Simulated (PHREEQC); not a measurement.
# Ultrapure water in contact with air or piping: an equilibrium model

Model water analysis in mg/L, 25 °C, pH 5.74, pe 8.6:

| constituent | mg/L |
|---|---|
| Na | 0.55 |
| K | 0.0507 |
| Ca | 0.125 |
| Mg | 0.0698 |
| Cl | 0.0193 |
| S(6) as SO4 | 0.887 |
| Alkalinity as HCO3 | 1.13 |
| Cd | 0.0243 |
| Ba | 0.0664 |
| Pb | 0.166 |

Na is adjusted to close the charge balance.
Valence states are taken as typed.

All values are PHREEQC results (ion-association model, phreeqc.dat), not measurements.

Each row changes one thing in this solution. Precipitation was switched off in this run.

```
case                                             CO2 (mol/kgw)  HCO3- (mol/kgw)  Pb+2 (mol/kgw)  PbHCO3+ (mol/kgw)  PbOH+ (mol/kgw)  PbCO3 (mol/kgw)  SI of Barite (BaSO4)  SI of Cerussite (PbCO3)
-----------------------------------------------  -------------  ---------------  --------------  -----------------  ---------------  ---------------  --------------------  -----------------------
as made                                                8.24e-5          2.03e-5         7.71e-7            1.20e-8          8.05e-9          6.71e-9                 -1.54                    -2.28
pH from 5.74 to 5.5 at the same alkalinity            0.000153          2.17e-5         7.76e-7            1.29e-8          4.66e-9          4.15e-9                 -1.54                    -2.49
all concentrations times 2 at the same typed pH       0.000157          3.88e-5             [?]            4.41e-8          1.55e-8          2.46e-8                 -0.95                    -1.72
pH from 5.74 to 6.24 at the same alkalinity            2.44e-5          1.90e-5         7.43e-7                [?]          2.45e-8          1.92e-8                 -1.54                    -1.83
Cl from 0.0193 to 0.00965 mg/L                         8.24e-5          2.03e-5         7.71e-7            1.20e-8          8.05e-9          6.71e-9                 -1.54                    -2.28
```

**Question.** Fill in the missing entries.

**Answer.** 
- all concentrations times 2 at the same typed pH, Pb+2 (mol/kgw): 1.50e-6
- pH from 5.74 to 6.24 at the same alkalinity, PbHCO3+ (mol/kgw): 1.08e-8
